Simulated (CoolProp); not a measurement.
The fluid at 293.15 K and 1.3 MPa is throttled through a valve to 0.315 MPa with no heat exchange. The same conditions are run with several fluids, on thermodynamics alone (safety and materials aside).

Computed with CoolProp (reference Helmholtz-energy equation of state of each fluid (R13: Platzer 1990; nitrous oxide: Lemmon 2006; oxygen: Schmidt 1985; CHF3 (R23): Penoncello 2003; dry air: Lemmon 2000)). The equations of Platzer and Polt are older, rougher fits. Blends and air are pseudo-pure fits.

### Question
Rank R13, nitrous oxide, oxygen, CHF3 (R23), dry air by temperature change (K), highest first.

### Answer
dry air (-2.3), oxygen (-2.7), nitrous oxide (-11.9), R13 (-13.2), CHF3 (R23) (-14.5)

```csv
fluid,final density (kg/m³)
R13,14.7
nitrous oxide,6.05
oxygen,4.18
CHF3 (R23),9.82
dry air,3.78
```
